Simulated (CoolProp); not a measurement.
The fluid at 298.15 K and 0.0205 MPa (gas) is heated at constant pressure to 314.8 K. The same conditions are run with several fluids, on thermodynamics alone (safety and materials aside).

Model: reference Helmholtz-energy equation of state of each fluid (n-perfluorohexane: Gao 2022; neopentane: Lemmon 2006; isobutane: Bücker 2006; propyne: Polt 1992; R1123: Akasaka 2020), in CoolProp. The equations of Platzer and Polt are older, rougher fits.

| fluid | heat (kJ/kg) | final density (kg/m³) |
|---|---|---|
| n-perfluorohexane | (withheld) | (withheld) |
| neopentane | 28.7 | 0.569 |
| isobutane | 28.4 | 0.457 |
| propyne | (withheld) | 0.315 |
| R1123 | (withheld) | 0.644 |

Complete the blanks.


- n-perfluorohexane, heat (kJ/kg): 13.8
- n-perfluorohexane, final density (kg/m³): 2.69
- propyne, heat (kJ/kg): 25.7
- R1123, heat (kJ/kg): 14.3
